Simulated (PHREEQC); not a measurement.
Predominance of Mn at 25 °C: total Mn 0.0003 mol/kgw, in an inert sodium salt; pH is set by adding NaOH or an inert acid, and the ionic strength runs from 0.0025 to 0.14 mol/kgw over the map. No CO2 enters from the air. The second axis is pe, inside the stability field of water, with full redox equilibrium. Only these solids could form: Pyrochroite, Pyrolusite, Manganite, Hausmannite, Bixbyite.  Each point names the form that holds most of the Mn.

Model: ion-association model, wateq4f.dat, run in PHREEQC.

Problem. Which form predominates at each of these points? (1) pH 3, pe 10 (Eh 0.59 V); (2) pH 13, pe 5 (Eh 0.30 V); (3) pH 12, pe -7 (Eh -0.41 V); (4) pH 13, pe 0 (Eh 0.00 V).

Solution. (1) Mn+2; (2) Pyrolusite (solid); (3) Pyrochroite (solid); (4) Hausmannite (solid).

Phases and species missing from the database can't appear, and slow reactions may keep a real system off this map.
